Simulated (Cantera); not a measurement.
Predominance diagram of Al at 702 °C against the partial pressures of O2 and N2 (log10, bar). Cantera with NASA thermochemical tables; ideal gases at 1 bar, condensed phases pure. Candidates: Al(l), AlN(s), Al2O3(s). Only these pure phases compete in this equilibrium. 

```
log p(N2) \ log p(O2)
        columns: -45, -43, -40.9, -38.9, -36.8, -34.8, -32.7, -30.7, -28.6, -26.6, -24.5, -22.5, -20.5, -18.4, -16.4, -14.3, -12.3, -10.2, -8.2, -6.1, -4.1, -2, 0
      0  A A A A A A B B B B B B B B B B B B B B B B B
   -2.1  A A A A A B B B B B B B B B B B B B B B B B B
   -4.2  A A A A A B B B B B B B B B B B B B B B B B B
   -6.3  A A A A B B B B B B B B B B B B B B B B B B B
   -8.4  A A A B B B B B B B B B B B B B B B B B B B B
  -10.6  A A A B B B B B B B B B B B B B B B B B B B B
  -12.7  A A B B B B B B B B B B B B B B B B B B B B B
  -14.8  A B B B B B B B B B B B B B B B B B B B B B B
  -16.9  A B B B B B B B B B B B B B B B B B B B B B B
    -19  B B B B B B B B B B B B B B B B B B B B B B B
```

A: AlN(s); B: Al2O3(s).
